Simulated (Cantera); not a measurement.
Cantera run:

```python
import numpy as np
import cantera as ct

gas_names = """
    O2 F2
""".split()
cond_names = """
    Cu(cr) CuF2(s) CuO(s) Cu2O(s)
""".split()


# ... load() reads the species with a 1 bar reference pressure and builds the phases ...
species = {s.name: s for s in load("nasa_gas.yaml", gas_names) + load("nasa_condensed.yaml", cond_names)}
T = 625
g = {n: (s.thermo.h(T) - T * s.thermo.s(T)) / (ct.gas_constant * T * np.log(10)) for n, s in species.items()}
valid = cond_names  # the entries whose range holds T


def stable(la, lb):
    # potentials (over RT ln 10) of the two non-metals from log10 p(O2) and log10 p(F2) in bar
    mu = {}
    mu["O"] = (g["O2"] + la) / 2
    mu["F"] = (g["F2"] + lb) / 2
    cost = {}
    for n in valid:
        c = species[n].composition
        cost[n] = (g[n] - sum(c.get(e, 0) * m for e, m in mu.items())) / c["Cu"]
    return min(cost, key=cost.get)


results = []
for lb in [1, -3.8, -8.7, -13.5, -18.4, -23.2, -28.1, -32.9, -37.8, -42.6, -47.5, -52.3, -57.2, -62]:
    row = [stable(la, lb) for la in [-26, -24.8, -23.6, -22.5, -21.3, -20.1, -18.9, -17.7, -16.5, -15.4, -14.2, -13, -11.8, -10.6, -9.5, -8.3, -7.1, -5.9, -4.7, -3.5, -2.4, -1.2, 0]]
    results.append(row)
    print(f"{lb:6.1f}  " + " ".join(f"{valid.index(n):x}" for n in row))
print("key: " + ", ".join(f"{i:x} {n}" for i, n in enumerate(valid)))
```

It prints:

```
   1.0  1 1 1 1 1 1 1 1 1 1 1 1 1 1 1 1 1 1 1 1 1 1 1
  -3.8  1 1 1 1 1 1 1 1 1 1 1 1 1 1 1 1 1 1 1 1 1 1 1
  -8.7  1 1 1 1 1 1 1 1 1 1 1 1 1 1 1 1 1 1 1 1 1 1 1
 -13.5  1 1 1 1 1 1 1 1 1 1 1 1 1 1 1 1 1 1 1 1 1 1 1
 -18.4  1 1 1 1 1 1 1 1 1 1 1 1 1 1 1 1 1 1 1 1 1 1 1
 -23.2  1 1 1 1 1 1 1 1 1 1 1 1 1 1 1 1 1 1 1 1 1 1 1
 -28.1  1 1 1 1 1 1 1 1 1 1 1 1 1 1 1 1 1 1 1 1 1 1 1
 -32.9  1 1 1 1 1 1 1 1 1 1 1 1 1 1 1 2 2 2 2 2 2 2 2
 -37.8  0 0 0 0 0 3 3 3 3 3 3 3 2 2 2 2 2 2 2 2 2 2 2
 -42.6  0 0 0 0 0 3 3 3 3 3 3 3 2 2 2 2 2 2 2 2 2 2 2
 -47.5  0 0 0 0 0 3 3 3 3 3 3 3 2 2 2 2 2 2 2 2 2 2 2
 -52.3  0 0 0 0 0 3 3 3 3 3 3 3 2 2 2 2 2 2 2 2 2 2 2
 -57.2  0 0 0 0 0 3 3 3 3 3 3 3 2 2 2 2 2 2 2 2 2 2 2
 -62.0  0 0 0 0 0 3 3 3 3 3 3 3 2 2 2 2 2 2 2 2 2 2 2
key: 0 Cu(cr), 1 CuF2(s), 2 CuO(s), 3 Cu2O(s)
```

Cantera with NASA thermochemical tables; ideal gases at 1 bar, condensed phases pure.
